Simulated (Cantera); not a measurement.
A freely propagating, adiabatic, planar premixed flame of 8.93 % C2H4, 19.1 % O2, 72.0 % N2, equivalence ratio 1.4, unburnt at 525 K and 101000 Pa; unity-Lewis-number transport, grid criteria slope 0.08 and curve 0.16, no radiation.

Detailed kinetics in Cantera: GRI-Mech 3.0 (53 species, 325 reactions). GRI-Mech 3.0 was tuned for natural gas; its chemistry of ethylene as a main component is partial and can be far from experiment. Unity Lewis numbers drop preferential diffusion, which matters most where H2 and H carry the flame. Burning velocities carry a grid error of a few per cent, more on coarse grids.

x: mole fraction of selected species; z is measured from the peak of heat release.

```json
[
 {"z (mm)": "-0.759", "T (K)": "525", "u (m/s)": "1.41", "x C2H4": "0.0893", "x O2": "0.191", "x C2H": "<1e-8", "x CO": "4.22e-6", "x CH4": "8.26e-8", "x NO": "<1e-8"},
 {"z (mm)": "-0.506", "T (K)": "526", "u (m/s)": "1.41", "x C2H4": "0.0892", "x O2": "0.191", "x C2H": "<1e-8", "x CO": "7.17e-5", "x CH4": "1.40e-6", "x NO": "<1e-8"},
 {"z (mm)": "-0.379", "T (K)": "531", "u (m/s)": "1.43", "x C2H4": "0.0890", "x O2": "0.190", "x C2H": "<1e-8", "x CO": "0.000410", "x CH4": "8.03e-6", "x NO": "2.26e-8"},
 {"z (mm)": "-0.253", "T (K)": "577", "u (m/s)": "1.55", "x C2H4": "0.0862", "x O2": "0.186", "x C2H": "<1e-8", "x CO": "0.00385", "x CH4": "7.57e-5", "x NO": "2.67e-7"},
 {"z (mm)": "-0.126", "T (K)": "1008", "u (m/s)": "2.78", "x C2H4": "0.0584", "x O2": "0.139", "x C2H": "<1e-8", "x CO": "0.0377", "x CH4": "0.000757", "x NO": "6.09e-6"},
 {"z (mm)": "-0.0632", "T (K)": "1460", "u (m/s)": "4.16", "x C2H4": "0.0275", "x O2": "0.0868", "x C2H": "?", "x CO": "0.0759", "x CH4": "0.00124", "x NO": "1.62e-5"},
 {"z (mm)": "0", "T (K)": "1832", "u (m/s)": "5.36", "x C2H4": "0.00631", "x O2": "0.0437", "x C2H": "?", "x CO": "0.106", "x CH4": "0.000791", "x NO": "3.19e-5"},
 {"z (mm)": "0.0632", "T (K)": "2042", "u (m/s)": "6.03", "x C2H4": "0.000618", "x O2": "0.0196", "x C2H": "?", "x CO": "0.117", "x CH4": "0.000230", "x NO": "5.39e-5"},
 {"z (mm)": "0.126", "T (K)": "2121", "u (m/s)": "6.28", "x C2H4": "3.05e-5", "x O2": "0.00945", "x C2H": "?", "x CO": "0.116", "x CH4": "4.07e-5", "x NO": "7.54e-5"},
 {"z (mm)": "0.253", "T (K)": "2160", "u (m/s)": "6.39", "x C2H4": "3.83e-8", "x O2": "0.00448", "x C2H": "?", "x CO": "0.109", "x CH4": "7.82e-7", "x NO": "9.97e-5"},
 {"z (mm)": "0.506", "T (K)": "2191", "u (m/s)": "6.46", "x C2H4": "<1e-8", "x O2": "0.00320", "x C2H": "<1e-8", "x CO": "0.105", "x CH4": "<1e-8", "x NO": "0.000113"},
 {"z (mm)": "1.01", "T (K)": "2232", "u (m/s)": "6.56", "x C2H4": "<1e-8", "x O2": "0.00245", "x C2H": "<1e-8", "x CO": "0.105", "x CH4": "<1e-8", "x NO": "0.000124"},
 {"z (mm)": "2.02", "T (K)": "2280", "u (m/s)": "6.68", "x C2H4": "<1e-8", "x O2": "0.00164", "x C2H": "<1e-8", "x CO": "0.105", "x CH4": "<1e-8", "x NO": "0.000138"}
]
```

Question: What belongs in the gaps?

Answer: 
- -0.0632, x C2H: 9.89e-7
- 0, x C2H: 1.12e-5
- 0.0632, x C2H: 1.65e-5
- 0.126, x C2H: 5.82e-6
- 0.253, x C2H: 1.49e-7
